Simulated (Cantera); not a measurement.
Cantera run, input and output.

```python
import numpy as np
import cantera as ct

gas = ct.Solution("gri30.yaml")
gas.TPX = 823, 200000, {'C2H6': 1, 'O2': 5.47, 'N2': 20.6, 'H2O': 2.8}
inlet = ct.Reservoir(gas, clone=True)
gas.equilibrate("HP")  # start burning
reactor = ct.IdealGasConstPressureReactor(gas, energy="on", clone=False)
exhaust = ct.Reservoir(gas, clone=True)
tau = [0.028, 0.016, 0.009, 0.0051, 0.0029, 0.0017, 0.00095, 0.00054, 0.00031, 0.00018, 0.0001, 5.8e-05][0]
for a, b in ((inlet, reactor), (reactor, exhaust)):
    ct.MassFlowController(a, b, mdot=lambda t: reactor.mass / tau)
net = ct.ReactorNet([reactor])
show = ['C2H6', 'O2', 'H2O', 'H2O2', 'CH2CO', 'C2H2', 'H2']

rows = []
print(f"{'tau/s':>10s}{'T/K':>9s}" + "".join(f"{s:>11s}" for s in show))
for tau in [0.028, 0.016, 0.009, 0.0051, 0.0029, 0.0017, 0.00095, 0.00054, 0.00031, 0.00018, 0.0001, 5.8e-05]:
    net.initial_time = 0.0
    net.advance(30 * tau)
    before = gas.X
    net.advance(40 * tau)
    drift = np.max(np.abs(gas.X - before) / (gas.X + 1e-9))
    rows.append([gas.T, *gas[show].X, drift])
    print(f"{tau:10.3e}{gas.T:9.1f}" + "".join(f"{x:11.3e}" for x in gas[show].X))
```

Result:

```
     tau/s      T/K       C2H6         O2        H2O       H2O2      CH2CO       C2H2         H2
 2.800e-02   2030.1  7.401e-07  6.448e-02  1.890e-01  1.670e-07  8.419e-07  2.446e-06  3.367e-04
 1.600e-02   2026.5  1.203e-06  6.454e-02  1.887e-01  1.831e-07  1.418e-06  3.522e-06  4.222e-04
 9.000e-03   2020.9  1.943e-06  6.463e-02  1.883e-01  2.080e-07  2.369e-06  4.846e-06  5.555e-04
 5.100e-03   2013.0  3.063e-06  6.478e-02  1.877e-01  2.427e-07  3.826e-06  6.314e-06  7.473e-04
 2.900e-03   2002.4  4.761e-06  6.502e-02  1.870e-01  2.885e-07  5.978e-06  7.878e-06  1.013e-03
 1.700e-03   1989.2  7.191e-06  6.536e-02  1.861e-01  3.433e-07  8.866e-06  9.416e-06  1.346e-03
 9.500e-04   1970.5  1.129e-05  6.593e-02  1.849e-01  4.173e-07  1.324e-05  1.113e-05  1.809e-03
 5.400e-04   1947.4  1.765e-05  6.675e-02  1.835e-01  5.057e-07  1.914e-05  1.288e-05  2.363e-03
 3.100e-04   1919.0  2.791e-05  6.792e-02  1.820e-01  6.122e-07  2.721e-05  1.482e-05  2.997e-03
 1.800e-04   1884.3  4.516e-05  6.963e-02  1.803e-01  7.417e-07  3.867e-05  1.732e-05  3.683e-03
 1.000e-04   1836.7  8.128e-05  7.252e-02  1.784e-01  9.227e-07  5.887e-05  2.199e-05  4.463e-03
 5.800e-05   1775.9  1.616e-04  7.725e-02  1.765e-01  1.158e-06  9.775e-05  3.298e-05  5.235e-03
```

Model: GRI-Mech 3.0 (53 species, 325 reactions), integrated in Cantera.
